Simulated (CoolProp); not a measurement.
A single-stage vapour-compression cycle with the fluid: evaporating at 318.15 K (dew point), condensing at 364.15 K (bubble point), superheat 2 K, subcooling 0 K, compressor efficiency 0.8, no pressure losses. The same conditions are run with several fluids, on thermodynamics alone (safety and materials aside).

Computed with CoolProp (reference Helmholtz-energy equation of state of each fluid (acetone: Lemmon 2006; n-perfluorohexane: Gao 2022; R11: Jacobsen 1992; ammonia: Gao 2020; chlorine: Thol 2021; R1233zd(E): Akasaka 2022)).

```csv
fluid,cooling COP,pressure ratio,discharge temperature (K),refrigerating effect (kJ/kg),volumetric capacity (kJ/m³)
acetone,4.84,4.30,384.9,412,639
n-perfluorohexane,3.18,4.26,364.1,38.2,334
R11,4.64,3.32,375.0,131,1460
ammonia,4.25,2.93,420.5,834,11400
chlorine,4.31,2.57,419.2,182,7300
R1233zd(E),4.29,3.38,365.1,123,1650
```

The compression ends wet for: n-perfluorohexane.
